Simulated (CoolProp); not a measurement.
The fluid at 293.15 K and 16.4 MPa flows at 1.3 m/s in a round tube of 50 mm bore and 15 µm roughness, fully developed (64/Re and Nu = 3.66 if laminar; Colebrook and Gnielinski if turbulent). The same conditions are run with several fluids, on thermodynamics alone (safety and materials aside).

The numbers come from the reference Helmholtz-energy equation of state of each fluid (CH2F2 (R32): Tillner-Roth 1997; R124: de Vries 1995; R143a: Lemmon and Jacobsen 2000; R123: Younglove 1994; R1234yf: Lemmon 2022) in CoolProp.

Task: Rank CH2F2 (R32), R124, R143a, R123, R1234yf by Reynolds number, highest first.

Result: R143a (465000), CH2F2 (R32) (458000), R1234yf (363000), R124 (273000), R123 (183000)

```json
[
 {"fluid": "CH2F2 (R32)", "Darcy friction factor": "0.0164", "pressure drop (Pa/m)": "289", "heat-transfer coefficient (W/(m² K))": "3790", "mass flow (kg/h)": "9610"},
 {"fluid": "R124", "Darcy friction factor": "0.0171", "pressure drop (Pa/m)": "416", "heat-transfer coefficient (W/(m² K))": "2100", "mass flow (kg/h)": "13200"},
 {"fluid": "R143a", "Darcy friction factor": "0.0164", "pressure drop (Pa/m)": "288", "heat-transfer coefficient (W/(m² K))": "2680", "mass flow (kg/h)": "9560"},
 {"fluid": "R123", "Darcy friction factor": "0.0179", "pressure drop (Pa/m)": "459", "heat-transfer coefficient (W/(m² K))": "1770", "mass flow (kg/h)": "13900"},
 {"fluid": "R1234yf", "Darcy friction factor": "0.0167", "pressure drop (Pa/m)": "334", "heat-transfer coefficient (W/(m² K))": "2290", "mass flow (kg/h)": "10900"}
]
```

Transport values come from each fluid's own correlations; those of CH2F2 (R32), R124, R143a, R1234yf are estimates that may be off by 10 % or more.
